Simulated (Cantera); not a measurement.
A perfectly stirred reactor is fed with C₂H₆ : O₂ : N₂ = 1 : 5.15 : 19.4 (molar parts), equivalence ratio 0.68, at 0.340 bar; it is adiabatic with a 500 K inlet, and is followed from long to short residence time, starting on the burning branch (τ in s: 0.21, 0.063, 0.019, 0.0056, 0.0017, 0.0005, 0.00015, 4.4e-05, 1.3e-05, 3.9e-06).

Cantera simulation using GRI-Mech 3.0 (53 species, 325 reactions); the numbers are that mechanism's predictions, not measurements.

x: mole fraction; the columns are a selection and need not sum to one.

```tsv
τ (s)	T (K)	x C₂H₆	x O₂	x NO	x C₂H₄	x HCN	x OH	x CH₂
0.21	1963	5.15e-7	0.0631	0.000237	1.28e-6	1.50e-8	0.00324	3.91e-8
0.063	1938	1.30e-6	0.0636	0.000122	2.56e-6	1.46e-8	0.00430	9.76e-8
0.019	1896	?	0.0644	?	?	?	?	?
0.0056	1837	8.38e-6	0.0658	2.93e-5	6.65e-6	3.14e-8	0.00638	5.45e-7
0.0017	1763	2.35e-5	0.0682	1.61e-5	1.09e-5	6.36e-8	0.00675	1.25e-6
0.00050	1671	8.68e-5	0.0737	7.35e-6	2.68e-5	1.56e-7	0.00611	3.47e-6
0.00015	500	0.0391	0.202	<1e-12	<1e-12	<1e-12	<1e-12	<1e-12
4.4e-5	500	0.0391	0.202	<1e-12	<1e-12	<1e-12	<1e-12	<1e-12
1.3e-5	500	0.0391	0.202	<1e-12	<1e-12	<1e-12	<1e-12	<1e-12
3.9e-6	500	0.0391	0.202	<1e-12	<1e-12	<1e-12	<1e-12	<1e-12
```

What belongs in the gaps?


- 0.019, x C₂H₆: 3.22e-6
- 0.019, x NO: 5.88e-5
- 0.019, x C₂H₄: 4.30e-6
- 0.019, x HCN: 1.81e-8
- 0.019, x OH: 0.00544
- 0.019, x CH₂: 2.34e-7
